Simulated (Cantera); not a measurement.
# Silicon carbide growth: SiH2Cl2 + C2H2 + H2

Feed: 1 mol SiH2Cl2, a varied amount of C2H2, 160 mol H2, held at 46000 Pa.

Equilibrium computed with Cantera from the NASA thermochemical tables; the gas is ideal and each condensed phase is pure. Candidate condensed phases: C, C6H6, C7H8, C8H18, Si, SiC; 109 gas species. Mutual solubility and eutectic melting of coexisting phases are not modelled. The tables' values for SiCl3 are old estimates. Kinetics and transport are ignored.

Stable condensed phases:

```
T in °C \ n(C2H2) in mol
         0.014 0.022 0.033 0.051 0.077  0.12  0.18  0.27  0.42  0.64  0.97   1.5
   1977      A     B     B     B     B     B     B     B     C     C     C     D
   1877      B     B     B     B     B     B     B     B     C     C     D     D
   1777      B     B     B     B     B     B     B     B     B     C     D     D
   1677      B     B     B     B     B     B     B     B     B     D     D     D
   1577      B     B     B     B     B     B     B     B     B     D     D     D
   1477      B     B     B     B     B     B     B     B     B     D     D     D
   1377      B     B     B     B     B     B     B     B     B     D     D     D
   1277      B     B     B     B     B     B     B     B     B     D     D     D
   1177      B     B     B     B     B     B     B     B     B     D     D     D
   1077      B     B     B     B     B     B     B     B     B     C     D     D
```

A: Si; B: Si + SiC; C: SiC; D: C + SiC.
